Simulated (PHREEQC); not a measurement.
Consider water at 25 °C with 51 mmol/kgw SrCl2 and 130 mmol/kgw Na2SO4. Closed to the air; pH follows from the charge balance.

All values are PHREEQC results (ion-association model, phreeqc.dat), not measurements.

ionic strength: 0.401 mol/kgw
activity of water: 0.992
specific conductance: 23600 µS/cm
density: 1.020 g/cm³

```tsv
species	molality	activity	log γ
Na+	0.237	0.171	-0.142
Cl-	0.102	0.0678	-0.177
SO4-2	0.0832	0.0186	-0.649
Sr+2	0.0269	0.00727	-0.568
SrSO4	0.0241	0.0264	0.040
NaSO4-	0.0227	0.0160	-0.152
OH-	2.37e-7	1.54e-7	-0.187
HSO4-	1.61e-7	1.18e-7	-0.136
H+	8.42e-8	6.50e-8	-0.112
```

This is a speciation only: nothing precipitates in the calculation. Saturation is exceeded, for instance for Celestite; the values hold only as long as no solid forms.
